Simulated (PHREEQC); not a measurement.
PHREEQC input (Pitzer model, pitzer.dat):

```
SOLUTION 1
  temp 25
  units mol/kgw
  pH 7 charge
  Na 2
  Cl 3.6
  Ca 1.8
  Si 3.2e-05
END
```

Output (species under 1e-12 mol/kgw left out):

```
Initial solution 1.

-----------------------------Solution composition------------------------------

	Elements           Molality       Moles

	Ca                1.800e+00   1.800e+00
	Cl                3.600e+00   3.600e+00
	Na                2.000e+00   2.000e+00
	Si                3.200e-05   3.200e-05

----------------------------Description of solution----------------------------

                                       pH  =  13.153      Charge balance
                                       pe  =   4.000
    Specific Conductance (µS/cm,  25°C)  = 237283
                        Density (g/cm³)  =   1.19901
                               Volume (L)  =   1.06736
                        Activity of water  =   0.846
                 Ionic strength (mol/kgw)  =   7.400e+00
                       Mass of water (kg)  =   1.000e+00
                 Total alkalinity (eq/kg)  =   2.000e+00
                       Temperature (°C)  =  25.00
                  Electrical balance (eq)  =   1.383e-11
 Percent error, 100*(Cat-|An|)/(Cat+|An|)  =   0.00
                               Iterations  =  28
                         Gamma iterations  =   6
                      Osmotic coefficient  =   0.98866
                         Density of water  =   0.99704
                                  Total H  = 1.130124e+02
                                  Total O  = 5.750628e+01

----------------------------Distribution of species----------------------------

                                                    MacInnes  MacInnes
                                MacInnes       Log       Log       Log    mole V
   Species          Molality    Activity  Molality  Activity     Gamma  cm³/mol

   OH-             2.000e+00   1.218e-01     0.301    -0.914    -1.215      6.49
   H2O             5.551e+01   8.458e-01     1.744    -0.073     0.000     18.07
Ca            1.800e+00
   Ca+2            1.800e+00   3.662e-01     0.255    -0.436    -0.692    -13.74
Cl            3.600e+00
   Cl-             3.600e+00   2.326e+00     0.556     0.367    -0.190     20.29
Na            2.000e+00
   Na+             2.000e+00   3.656e+00     0.301     0.563     0.262      1.55
Si            3.200e-05
   H2SiO4-2        3.181e-05   2.596e-08    -4.497    -7.586    -3.088     (0)
   H3SiO4-         1.928e-07   2.682e-08    -6.715    -7.572    -0.857     30.51
   H4SiO4          4.327e-12   1.278e-11   -11.364   -10.893     0.470     52.08

------------------------------Saturation indices-------------------------------

  Phase               SI** log IAP   log K(298 K,   1 atm)

  Chalcedony       -7.20    -10.75   -3.55  SiO2
  H2O(g)           -1.58     -0.07    1.50  H2O
  Halite           -0.65      0.93    1.58  NaCl
  Portlandite       2.93     -2.26   -5.19  Ca(OH)2
  Quartz           -6.77    -10.75   -3.98  SiO2
  SiO2(a)          -8.09    -10.75   -2.66  SiO2

**For a gas, SI = log10(fugacity). Fugacity = pressure * phi / 1 atm.
  For ideal gases, phi = 1.
```

Precipitation was switched off in this run. Saturation is exceeded, for instance for Portlandite; the values hold only as long as no solid forms. Complexes and solids missing from the database can't appear. In brines, pH and single-ion activities rest on the MacInnes convention. Rows of some solids may be left out of the saturation table. The pe isn't typed and stays at its default of 4, so the indices of metals, sulfur and redox gases mean little.
